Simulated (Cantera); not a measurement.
A perfectly stirred reactor is fed with 3.76 % C2H6, 20.2 % O2, 76.0 % N2, equivalence ratio 0.65, at 500000 Pa; it is adiabatic with a 400 K inlet, and is followed from long to short residence time, starting on the burning branch (τ in s: 0.03, 0.018, 0.011, 0.0063, 0.0037, 0.0022, 0.0013, 0.00078, 0.00046, 0.00027, 0.00016, 9.6e-05, 5.7e-05).

Detailed kinetics in Cantera: GRI-Mech 3.0 (53 species, 325 reactions).

Task: Predict: blow-out, bracketed by the residence times tried; x(C2H6) at τ = 30.0 ms; x(O2) at τ = 30.0 ms; x(H2O2) at τ = 30.0 ms; x(N2O) at τ = 30.0 ms; x(C2H4) at τ = 30.0 ms; x(C2H6) at τ = 1.30 ms; x(O2) at τ = 1.30 ms; x(H2O2) at τ = 1.30 ms; x(N2O) at τ = 1.30 ms; x(C2H4) at τ = 1.30 ms.

Result: 
```
Property                                                                       Value
------------------------------------------------  ----------------------------------
blow-out, bracketed by the residence times tried  burning at 96.0 µs, out at 57.0 µs
x(C2H6) at τ = 30.0 ms                                                       1.29e-6
x(O2) at τ = 30.0 ms                                                          0.0694
x(H2O2) at τ = 30.0 ms                                                       1.43e-7
x(N2O) at τ = 30.0 ms                                                        8.72e-7
x(C2H4) at τ = 30.0 ms                                                       4.26e-6
x(C2H6) at τ = 1.30 ms                                                       1.28e-5
x(O2) at τ = 1.30 ms                                                          0.0703
x(H2O2) at τ = 1.30 ms                                                       4.76e-7
x(N2O) at τ = 1.30 ms                                                        2.07e-6
x(C2H4) at τ = 1.30 ms                                                       3.14e-5
```
